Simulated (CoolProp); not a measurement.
The fluid at 298.15 K and 1.59 MPa (liquid) is heated at constant pressure to 469.1 K. The same conditions are run with several fluids, on thermodynamics alone (safety and materials aside).

Computed with CoolProp (reference Helmholtz-energy equation of state of each fluid (c-C4F8 (RC318): Platzer 1990; tetrahydrofuran: Fiedler 2023; propane: Lemmon 2009; acetone: Lemmon 2006; R142b: Lemmon 2006)). The equations of Platzer and Polt are older, rougher fits.

Rank c-C4F8 (RC318), tetrahydrofuran, propane, acetone, R142b by heat (kJ/kg), highest first.

acetone (749), propane (699), tetrahydrofuran (654), R142b (363), c-C4F8 (RC318) (255)

| fluid | final density (kg/m³) |
|---|---|
| c-C4F8 (RC318) | 90.5 |
| tetrahydrofuran | 36.4 |
| propane | 19.1 |
| acetone | 29.8 |
| R142b | 45.0 |
